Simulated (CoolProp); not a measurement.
The fluid at 479.71 K and 15 MPa is throttled through a valve to 7.35 MPa with no heat exchange. The same conditions are run with several fluids, on thermodynamics alone (safety and materials aside).

The numbers come from the reference Helmholtz-energy equation of state of each fluid (1-butene: Lemmon 2005; R404A: Lemmon 2003; R1336mzz(Z): McLinden 2020; R152A: Outcalt 1996; CF4 (R14): Platzer 1990) in CoolProp. The equations of Platzer and Polt are older, rougher fits. Blends and air are pseudo-pure fits.

```json
[
 {"fluid": "1-butene", "temperature change (K)": "-17.7", "final density (kg/m³)": "261"},
 {"fluid": "R404A", "temperature change (K)": "-22.9", "final density (kg/m³)": "249"},
 {"fluid": "R1336mzz(Z)", "temperature change (K)": "-6.3", "final density (kg/m³)": "801"},
 {"fluid": "R152A", "temperature change (K)": "-33.4", "final density (kg/m³)": "223"},
 {"fluid": "CF4 (R14)", "temperature change (K)": "-9.5", "final density (kg/m³)": "166"}
]
```
